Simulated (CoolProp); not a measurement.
A single-stage vapour-compression cycle with the fluid: evaporating at 258.15 K (dew point), condensing at 327.15 K (bubble point), superheat 2 K, subcooling 5 K, compressor efficiency 0.65, no pressure losses. The same conditions are run with several fluids, on thermodynamics alone (safety and materials aside).

Computed with CoolProp (reference Helmholtz-energy equation of state of each fluid (C3F8 (R218): Lemmon 2006; R1132(E): Akasaka 2024; trans-2-butene: Lemmon 2005; sulfur dioxide: Gao 2016; CF3OCH3 (HFE-143m): Akasaka 2012; n-perfluoropentane: Gao 2022)).

```csv
fluid,cooling COP,pressure ratio,discharge temperature (K),refrigerating effect (kJ/kg),volumetric capacity (kJ/m³)
C3F8 (R218),0.896,7.19,327.2,25.0,592
R1132(E),1.58,6.62,380.5,152,2480
trans-2-butene,1.89,10.1,358.8,275,388
sulfur dioxide,1.90,11.6,505.5,306,749
CF3OCH3 (HFE-143m),1.68,8.52,351.2,117,840
n-perfluoropentane,1.28,16.4,327.2,38.0,72.1
```

The compression ends wet for: C3F8 (R218); n-perfluoropentane.
